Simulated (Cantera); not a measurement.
A perfectly stirred reactor is fed with C2H4 : O2 : N2 = 1 : 1.76 : 6.64 (molar parts), equivalence ratio 1.7, at 101000 Pa; it is adiabatic with a 625 K inlet, and is followed from long to short residence time, starting on the burning branch (τ in s: 0.098, 0.035, 0.013, 0.0045, 0.0016, 0.00058, 0.00021, 7.4e-05, 2.6e-05, 9.5e-06).

Computed with Cantera and GRI-Mech 3.0 (53 species, 325 reactions). GRI-Mech 3.0 was tuned for natural gas; its chemistry of ethylene as a main component is partial and can be far from experiment.

Question: Predict: blow-out, bracketed by the residence times tried; x(C2H4) at τ = 98.0 ms; x(O2) at τ = 98.0 ms; x(HO2) at τ = 98.0 ms; x(H2O) at τ = 98.0 ms; x(HCO) at τ = 98.0 ms; x(C2H4) at τ = 0.580 ms; x(O2) at τ = 0.580 ms; x(HO2) at τ = 0.580 ms; x(H2O) at τ = 0.580 ms; x(HCO) at τ = 0.580 ms.

Answer: 
* **blow-out, bracketed by the residence times tried**: burning at 74.0 µs, out at 26.0 µs
* **x(C2H4) at τ = 98.0 ms**: 1.71e-6
* **x(O2) at τ = 98.0 ms**: 3.81e-5
* **x(HO2) at τ = 98.0 ms**: 1.16e-8
* **x(H2O) at τ = 98.0 ms**: 0.105
* **x(HCO) at τ = 98.0 ms**: 1.51e-7
* **x(C2H4) at τ = 0.580 ms**: 0.000133
* **x(O2) at τ = 0.580 ms**: 0.00164
* **x(HO2) at τ = 0.580 ms**: 4.38e-7
* **x(H2O) at τ = 0.580 ms**: 0.105
* **x(HCO) at τ = 0.580 ms**: 4.47e-6
